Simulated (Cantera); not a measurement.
Input: 1 mol toluene, 0.06 mol H₂O, 38 mol N₂, held at 2598.15 K and 2.80 bar.

Cantera equilibrium calculation (NASA polynomials, part measured and part estimated; ideal gas, pure solids and liquids). Candidate condensed phases: C, C₆H₆, C₇H₈, C₈H₁₈, H₂O; 136 gas species. Equilibrium is a limit: real reactors are often held back by kinetics, nucleation or transport.

Base state: N₂ 0.886, H₂ 0.0783, HCN 0.0236, H 0.00637, HNC 0.00308, CO 0.00142, C₂H₂ (acetylene) 0.00126, CN 0.000127 (mole fractions); condensed: C(graphite).

Q: What changes in the equilibrium state with this change: toluene replaced by C₂H₅OH?

A: 
```
species             before     after
----------------  --------  --------
N₂                   0.886     0.889
H₂                  0.0783    0.0587
CO                 0.00142    0.0251
HCN                 0.0236    0.0181
C₂H₂ (acetylene)   0.00126  0.000736
HNC                0.00308   0.00236
C₂N₂              0.000121   9.48e-5
H                  0.00637   0.00552
CN                0.000127  0.000112
C(graphite), mol      5.69         0
```
